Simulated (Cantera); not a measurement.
Predominance diagram of Ti at 1125 K against the partial pressures of O2 and CO (log10, bar). Source: NASA polynomial tables (part measured, part estimated), evaluated in Cantera. Candidates: Ti(α), TiC(s), TiO(s), TiO2(rutile), Ti2O3(s), Ti3O5(s), Ti4O7(s). Only these pure phases compete in this equilibrium. TiC, TiO: taken at fixed stoichiometry. Not in the tables: Magnéli phases beyond Ti4O7, TiC-TiO solid solutions.

```
log p(CO) \ log p(O2)
        columns: -35, -32.6, -30.2, -27.8, -25.4, -23, -20.6, -18.2, -15.8, -13.4, -11, -8.6, -6.2, -3.8, -1.4, 1
      1  A A A A A A A A A A A A A A A A
   -0.5  A A A A A A B B B A A A A A A A
     -2  A A A A A B B B B B A A A A A A
   -3.5  A A A A C B B B B B B B A A A A
     -5  A A A D C B B B B B B B B A A A
   -6.5  A E E D C B B B B B B B B B A A
     -8  E E D D C B B B B B B B B B B A
   -9.5  E E D D C B B B B B B B B B B B
    -11  E F D D C B B B B B B B B B B B
  -12.5  E F D D C B B B B B B B B B B B
    -14  F F D D C B B B B B B B B B B B
  -15.5  F F D D C B B B B B B B B B B B
    -17  F F D D C B B B B B B B B B B B
```

A: out of reach (another gas would pass 10 bar, or a non-metal would condense); B: TiO2(rutile); C: Ti4O7(s); D: Ti2O3(s); E: TiC(s); F: TiO(s).
